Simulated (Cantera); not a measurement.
Ignition delay

Mixture: C2H4 : O2 : N2 = 1 : 1.5 : 6 (molar parts), equivalence ratio 2.0, at 1.01 bar, adiabatic and at constant volume. Ignition delay is the time to a rise of 400 K.

Computed with Cantera and GRI-Mech 3.0 (53 species, 325 reactions). GRI-Mech 3.0 was tuned for natural gas; its chemistry of ethylene as a main component is partial and can be far from experiment.

```json
[
 {"T0 (K)": "1000", "delay (ms)": "293"},
 {"T0 (K)": "1100", "delay (ms)": "10.9"},
 {"T0 (K)": "1200", "delay (ms)": "0.584"},
 {"T0 (K)": "1300", "delay (ms)": "0.102"},
 {"T0 (K)": "1400", "delay (ms)": "0.0443"},
 {"T0 (K)": "1500", "delay (ms)": "0.0261"},
 {"T0 (K)": "1600", "delay (ms)": "0.0175"}
]
```

```yaml
apparent activation energy between 1400 and 1600 K: 86 kJ/mol
```
